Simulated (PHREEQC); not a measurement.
Part of a PHREEQC output (ion-association model, wateq4f.dat) (species under 1e-09 mol/kgw left out):

```
Initial solution 1.

-----------------------------Solution composition------------------------------

	Elements           Molality       Moles

	Cl                6.300e-02   6.300e-02
	F                 8.500e-05   8.500e-05
	Fe(3)             2.100e-02   2.100e-02
	Na                8.500e-05   8.500e-05

----------------------------Description of solution----------------------------

                                       pH  =   2.211      Charge balance
                                       pe  =   4.000
                        Activity of water  =   0.999
                 Ionic strength (mol/kgw)  =   1.059e-01
                       Mass of water (kg)  =   1.000e+00
                 Total alkalinity (eq/kg)  =  -4.200e-02
                       Temperature (°C)  =  15.00
                  Electrical balance (eq)  =  -5.891e-12
 Percent error, 100*(Cat-|An|)/(Cat+|An|)  =  -0.00
                               Iterations  =  14
                                  Total H  = 1.110273e+02
                                  Total O  = 5.551367e+01

----------------------------Distribution of species----------------------------

                                               Log       Log       Log    mole V
   Species          Molality    Activity  Molality  Activity     Gamma  cm³/mol

   H+              7.449e-03   6.147e-03    -2.128    -2.211    -0.083      0.00
   H2O             5.551e+01   9.986e-01     1.744    -0.001     0.000     18.03
Cl            6.300e-02
   Cl-             5.776e-02   4.408e-02    -1.238    -1.356    -0.117     (0)
   FeCl+2          4.146e-03   1.554e-03    -2.382    -2.809    -0.426     (0)
   FeCl2+          5.436e-04   4.247e-04    -3.265    -3.372    -0.107     (0)
   FeCl3           1.827e-06   1.872e-06    -5.738    -5.728     0.011     (0)
F             8.500e-05
   FeF+2           8.483e-05   3.179e-05    -4.071    -4.498    -0.426     (0)
   HF              1.094e-07   1.121e-07    -6.961    -6.950     0.011     (0)
   FeF2+           2.074e-08   1.622e-08    -7.683    -7.790    -0.107     (0)
   F-              1.907e-08   1.450e-08    -7.720    -7.839    -0.119     (0)
Fe(3)         2.100e-02
   Fe+3            9.125e-03   1.620e-03    -2.040    -2.790    -0.751     (0)
   FeCl+2          4.146e-03   1.554e-03    -2.382    -2.809    -0.426     (0)
   FeOH+2          2.466e-03   9.241e-04    -2.608    -3.034    -0.426     (0)
   Fe2(OH)2+4      1.832e-03   3.525e-05    -2.737    -4.453    -1.716     (0)
   FeCl2+          5.436e-04   4.247e-04    -3.265    -3.372    -0.107     (0)
   Fe3(OH)4+5      3.082e-04   6.423e-07    -3.511    -6.192    -2.681     (0)
   FeF+2           8.483e-05   3.179e-05    -4.071    -4.498    -0.426     (0)
   Fe(OH)2+        4.263e-05   3.357e-05    -4.370    -4.474    -0.104     (0)
   FeCl3           1.827e-06   1.872e-06    -5.738    -5.728     0.011     (0)
   FeF2+           2.074e-08   1.622e-08    -7.683    -7.790    -0.107     (0)
Na            8.500e-05
   Na+             8.500e-05   6.650e-05    -4.071    -4.177    -0.107     (0)

------------------------------Saturation indices-------------------------------

  Phase               SI** log IAP   log K(288 K,   1 atm)

  Fe(OH)2.7Cl.3     5.81      2.77   -3.04  Fe(OH)2.7Cl0.3
  Fe(OH)3(a)       -1.05      3.84    4.89  Fe(OH)3
  Goethite          4.47      3.84   -0.63  FeOOH
  H2(g)           -12.42    -15.53   -3.11  H2
  H2O(g)           -1.78     -0.00    1.78  H2O
  Halite           -7.09     -5.53    1.56  NaCl
  Hematite         10.91      7.69   -3.22  Fe2O3
  Maghemite         1.30      7.69    6.39  Fe2O3
  O2(g)           -61.85    -64.66   -2.81  O2

**For a gas, SI = log10(fugacity). Fugacity = pressure * phi / 1 atm.
  For ideal gases, phi = 1.
```

**Question.** What share of the Fe does its main species hold, and what mean charge does dissolved Fe carry?

**Answer.** Fe+3 holds 43 % of the Fe; over all its species the charge per Fe is 2.39.

No solid was allowed to form. The solution is supersaturated, for example in Hematite (slow to form), Goethite (slow to form), so a real one may precipitate; this is no full list. Fluoro complexes past AlF4- and FeF3 are missing from the database. Rows of some solids may be left out of the saturation table. The pe isn't typed and stays at its default of 4, so the indices of metals, sulfur and redox gases mean little. Solids whose constants lack an enthalpy keep their 25 °C log K in the table.
